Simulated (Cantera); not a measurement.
Standard-state values (1 bar) from the NASA 1993 polynomials, evaluated with Cantera. Values are per mole of reaction as written; species without (g) are pure solids or liquids, kept so even where they would boil at 1 bar.

2 Li(g) + N2O(g) = 2 N(g) + Li2O

| T (K) | ΔH° (kJ) | ΔS° (J/K) | ΔG° (kJ) | log10 K | condensed phases |
|---|---|---|---|---|---|
| 300 | -53.5 | -152.9 | -7.6 | 1.33 | Li2O(s) |
| 2250 | 69.6 | -62.5 | 210.2 | -4.88 | Li2O(l) |
| 2300 | 71.5 | -61.7 | 213.3 | -4.84 | Li2O(l) |
| 2350 | 73.4 | -60.9 | 216.4 | -4.81 | Li2O(l) |
| 2400 | 75.2 | -60.1 | 219.4 | -4.78 | Li2O(l) |
| 2450 | 77.1 | -59.3 | 222.4 | -4.74 | Li2O(l) |
| 2500 | 79.0 | -58.6 | 225.3 | -4.71 | Li2O(l) |
| 2550 | 80.8 | -57.8 | 228.3 | -4.68 | Li2O(l) |
| 2600 | (withheld) | (withheld) | (withheld) | (withheld) | Li2O(l) |
| 2650 | (withheld) | (withheld) | (withheld) | (withheld) | Li2O(l) |

### Question
Some entries are withheld; supply them.

### Answer

- 2600, ΔH° (kJ): 82.7
- 2600, ΔS° (J/K): -57.1
- 2600, ΔG° (kJ): 231.1
- 2600, log10 K: -4.64
- 2650, ΔH° (kJ): 84.5
- 2650, ΔS° (J/K): -56.4
- 2650, ΔG° (kJ): 234.0
- 2650, log10 K: -4.61
